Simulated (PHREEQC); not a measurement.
PHREEQC input (ion-association model, phreeqc.dat):

```
SOLUTION 1
  temp 25
  units mol/kgw
  pH 7 charge
  P 0.079
  S(6) 0.00098
END
```

Output (species under 1e-10 mol/kgw left out):

```
Initial solution 1.

-----------------------------Solution composition------------------------------

	Elements           Molality       Moles

	P                 7.900e-02   7.900e-02
	S(6)              9.800e-04   9.800e-04

----------------------------Description of solution----------------------------

                                       pH  =   1.687      Charge balance
                                       pe  =   4.000
    Specific Conductance (µS/cm,  25°C)  = 8054
                        Density (g/cm³)  =   1.00140
                               Volume (L)  =   1.00643
                        Activity of water  =   0.998
                 Ionic strength (mol/kgw)  =   2.371e-02
                       Mass of water (kg)  =   1.000e+00
                 Total alkalinity (eq/kg)  =  -8.096e-02
                       Temperature (°C)  =  25.00
                  Electrical balance (eq)  =  -9.561e-13
 Percent error, 100*(Cat-|An|)/(Cat+|An|)  =  -0.00
                               Iterations  =   9
                                  Total H  = 1.112514e+02
                                  Total O  = 5.582614e+01

----------------------------Distribution of species----------------------------

                                               Log       Log       Log    mole V
   Species          Molality    Activity  Molality  Activity     Gamma  cm³/mol

   H+              2.328e-02   2.056e-02    -1.633    -1.687    -0.054      0.00
   H2O             5.551e+01   9.982e-01     1.744    -0.001     0.000     18.07
P             7.900e-02
   H3PO4           5.713e-02   5.744e-02    -1.243    -1.241     0.002     47.41
   H2PO4-          2.187e-02   1.898e-02    -1.660    -1.722    -0.062     33.35
   HPO4-2          1.021e-07   5.731e-08    -6.991    -7.242    -0.251      7.17
S(6)          9.800e-04
   HSO4-           5.537e-04   4.774e-04    -3.257    -3.321    -0.064     40.39
   SO4-2           4.263e-04   2.388e-04    -3.370    -3.622    -0.252     14.97

------------------------------Saturation indices-------------------------------

  Phase               SI** log IAP   log K(298 K,   1 atm)

  H2(g)           -11.42    -14.52   -3.10  H2
  H2O(g)           -1.50     -0.00    1.50  H2O
  O2(g)           -60.44    -63.33   -2.89  O2

**For a gas, SI = log10(fugacity). Fugacity = pressure * phi / 1 atm.
  For ideal gases, phi = 1.
```

Precipitation was switched off in this run. Complexes and solids missing from the database can't appear. Rows of some solids may be left out of the saturation table. The pe isn't typed and stays at its default of 4, so the indices of metals, sulfur and redox gases mean little.
